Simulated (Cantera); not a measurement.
Predominance diagram of Al at 552 °C against the partial pressures of O2 and N2 (log10, bar). Cantera with NASA thermochemical tables; ideal gases at 1 bar, condensed phases pure. Candidates: Al(s), AlN(s), Al2O3(s). Only these pure phases compete in this equilibrium. 

Task: Which phase is stable at these pairs, and which metal-bearing vapour leads over it? (-23.8, 1); (-15.9, -5); (-7.9, 1); (-37.1, -17); (-13.2, -8); (-31.8, -5); (-26.5, -5)

Result: 
| log p(O2) | log p(N2) | phase | chief vapour | log p (bar) |
|---|---|---|---|---|
| -23.8 | 1 | Al2O3(s) | AlO | -38.7 |
| -15.9 | -5 | Al2O3(s) | AlO | -40.7 |
| -7.9 | 1 | Al2O3(s) | AlO2 | -40.5 |
| -37.1 | -17 | Al2O3(s) | Al | -30.9 |
| -13.2 | -8 | Al2O3(s) | AlO | -41.4 |
| -31.8 | -5 | Al2O3(s) | Al | -34.9 |
| -26.5 | -5 | Al2O3(s) | AlO | -38.1 |
